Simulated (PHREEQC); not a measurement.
Dissolve 0.012 mol HF, 0.00013 mol (CH3)4NF and 0.00023 mol H3PO4 per kg of water at 5 °C. Closed to the air; pH follows from the charge balance.

Computed with PHREEQC (ion-association model, phreeqc.dat).

| Item | Result |
|---|---|
| pH | 2.53 |
| ionic strength | 0.00327 mol/kgw |
| total alkalinity | -12.2 meq/kg |

```tsv
species	molality	activity	log γ
HF	0.00895	0.00895	0.000
H+	0.00314	0.00297	-0.024
F-	0.00301	0.00283	-0.027
H2PO4-	0.000174	0.000164	-0.026
(CH3)4N+	0.000130	0.000122	-0.026
HF2-	8.40e-5	7.91e-5	-0.026
H3PO4	5.56e-5	5.57e-5	0.000
HPO4-2	3.86e-9	3.05e-9	-0.103
```

This is a speciation only: nothing precipitates in the calculation. Complexes and solids missing from the database can't appear. (CH3)4N+ isn't in the database: it is added as a free cation with an ion size of 4 Å. At this temperature some constants are extrapolated from 25 °C, and those without enthalpy data are left unchanged.
